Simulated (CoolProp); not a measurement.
The fluid at 293.15 K and 0.359 MPa flows at 0.28 m/s in a round tube of 50 mm bore and 1.5 µm roughness, fully developed (64/Re and Nu = 3.66 if laminar; Colebrook and Gnielinski if turbulent). The same conditions are run with several fluids, on thermodynamics alone (safety and materials aside).

The numbers come from the reference Helmholtz-energy equation of state of each fluid (CHF3 (R23): Penoncello 2003; CH2F2 (R32): Tillner-Roth 1997; R22: Kamei 1995; R143a: Lemmon and Jacobsen 2000) in CoolProp.

Question: Rank CHF3 (R23), CH2F2 (R32), R22, R143a by Reynolds number, highest first.

Answer: R143a (16900), R22 (13900), CHF3 (R23) (10100), CH2F2 (R32) (8570)

| fluid | Darcy friction factor | pressure drop (Pa/m) | heat-transfer coefficient (W/(m² K)) | mass flow (kg/h) |
|---|---|---|---|---|
| CHF3 (R23) | 0.0308 | 0.257 | 8.70 | 21.0 |
| CH2F2 (R32) | 0.0322 | 0.203 | 7.80 | 15.9 |
| R22 | 0.0284 | 0.301 | 9.48 | 26.7 |
| R143a | 0.0270 | 0.281 | 13.5 | 26.2 |

Transport values come from each fluid's own correlations; those of CH2F2 (R32), R22, R143a are estimates that may be off by 10 % or more.
